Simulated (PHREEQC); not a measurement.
# Arsenic or selenium liquor (model solution)

Dissolve 0.0037 mol H3AsO3, 0.0041 mol H3PO4 and 0.015 mol NaCl per kg of water at 25 °C. Closed to the air; pH follows from the charge balance.

Computed with PHREEQC (ion-association model, wateq4f.dat).

No solid was allowed to form.

Question: What pH does the model give?

Answer: pH 2.57.

Question: In which forms is P present?

Answer: H2PO4- 74 %, H3PO4 26 % of the P.

H3PO4, which wateq4f.dat lacks, is added to it with the constant of phreeqc.dat.
